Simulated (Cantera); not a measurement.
## Gas-phase reforming

An isothermal, constant-pressure homogeneous reactor starts with 45.5 % CH4, 54.5 % CO2, at 1550 K and 23.7 atm.

Cantera simulation using GRI-Mech 3.0 (53 species, 325 reactions); the numbers are that mechanism's predictions, not measurements. The pressure lies above the range GRI-Mech 3.0 was tuned for (to about 10 atm).

```
t (s)      x CH4   x CO2  x H2O2    x O2   x CH2O    x C2H6
--------  ------  ------  ------  ------  -------  --------
9.00e-6    0.454   0.545  <1e-12  <1e-12  2.74e-8   1.45e-5
2.82e-5    0.454   0.545  <1e-12  <1e-12  1.85e-7   9.91e-5
8.83e-5    0.454   0.545  <1e-12  <1e-12  6.70e-7  0.000366
0.000276   0.451   0.545  <1e-12  <1e-12  1.74e-6   0.00108
0.000865   0.444   0.544  <1e-12  <1e-12  2.69e-6   0.00217
0.00271    0.418   0.534  <1e-12  <1e-12  2.56e-6   0.00198
0.00849    0.355   0.498  <1e-12  <1e-12  2.04e-6   0.00118
0.0266     0.248   0.396  <1e-12  <1e-12  2.28e-6  0.000805
0.0832     0.140   0.230  <1e-12  <1e-12  3.70e-6  0.000582
0.261      0.127   0.171  <1e-12  <1e-12  2.83e-6  0.000531
0.816      0.133   0.131  <1e-12  <1e-12  1.83e-6  0.000441
2.55       0.118  0.0875  <1e-12  <1e-12  1.51e-6  0.000256
8.00      0.0832  0.0539  <1e-12  <1e-12  1.62e-6   9.63e-5
```
x: mole fraction; the columns are a selection and need not sum to one.

Equilibrium at this temperature and pressure: CH4 0.00171, CO2 0.0145, H2O2 <1e-12, O2 <1e-12, CH2O 2.33e-6, C2H6 2.74e-8 (gas phase only).
